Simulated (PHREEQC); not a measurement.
0.043 g of hydrous ferric oxide (600 m²/g; 0.2 weak and 0.005 strong sites per Fe, Dzombak-Morel constants, diffuse double layer) in 1 kg of water with 0.3 mol/kgw of an inert sodium salt and 9.8e-06 mol/kgw CuSO4 and 3.7e-05 mol/kgw MnCl2, at 25 °C; the pH is set by adding NaOH or the inert anion's acid. No oxygen is let in. The system is closed to CO2. Nothing may precipitate in this run.

Base run: PHREEQC, ion-association model, wateq4f.dat. Each further column changes one thing. The table gives S sorbed (%).

```
pH   base  no electrostatic term (-no_edl)  background salt from 0.3 to 0.03 mol/kgw  oxide from 0.043 to 0.21 g/kgw  7.1e-05 mol/kgw NaF added
---  ----  -------------------------------  ----------------------------------------  ------------------------------  -------------------------
3    39.7                              0.0                                      98.6                            79.9                       34.2
3.5  39.3                              0.0                                      98.3                            79.6                       32.1
4    37.2                              0.0                                      97.2                            77.8                       29.5
4.5  31.9                              0.0                                      93.8                            72.7                       25.1
5    22.8                              0.0                                      84.2                            61.2                       18.0
5.5  12.6                              0.0                                      64.3                            41.6                       10.2
6     5.3                              0.0                                      38.1                            20.3                        4.5
6.5   1.8                              0.0                                      15.2                             6.9                        1.6
7     0.5                              0.0                                       3.7                             1.9                        0.5
7.5   0.1                              0.0                                       0.7                             0.4                        0.1
8     0.0                              0.0                                       0.2                             0.1                        0.0
8.5   0.0                              0.0                                       0.0                             0.0                        0.0
9     0.0                              0.0                                       0.0                             0.0                        0.0
```

In at least one series the solution becomes supersaturated in solids that the run did not let form, among them Tenorite. The database's constant for dissolved Cu(OH)2 is higher than later reviews accept. The oxide is taken as insoluble; below pH 4 it would dissolve.
